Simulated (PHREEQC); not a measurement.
A made-up water analysis in mmol/kgw, 60 °C, pH 7.3, pe 1.3:

```csv
constituent,mmol/kgw
Na,134
K,6.51
Ca,7
Mg,49.7
Cl,240
S(6),10.9
Alkalinity (meq/kgw),0.876
Fe(2),3.43
N(-3),0.996
Ba,0.02
Mn(2),0.208
Li,3.44
Si,0.819
```

Valence states are taken as typed.

Equilibrium calculation in PHREEQC: ion-association model, wateq4f.dat.

```
quantity                    before     after
------------------------  --------  --------
ionic strength (mol/kgw)     0.308     0.316
MgSO4 (mol/kgw)            0.00557   0.00352
SO4-2 (mol/kgw)            0.00391   0.00574
Fe+2 (mol/kgw)             0.00287   0.00293
NaSO4- (mol/kgw)          0.000729  0.000905
HCO3- (mol/kgw)           0.000476  0.000635
SI of Chalcedony (SiO2)      +0.13     +0.62
SI of Magnesite (MgCO3)      +0.29     -0.43
```

Q: What was changed between the two runs?
A. pH from 7.3 to 6.8 at the same alkalinity
B. pH from 7.3 to 6.3 at the same alkalinity
C. temperature from 60 to 15 °C at the same typed pH

A: C, temperature from 60 to 15 °C at the same typed pH

Precipitation was switched off in this run. Some of these states are supersaturated (in Siderite, Barite, for instance). At this temperature some constants are extrapolated from 25 °C, and those without enthalpy data are left unchanged.
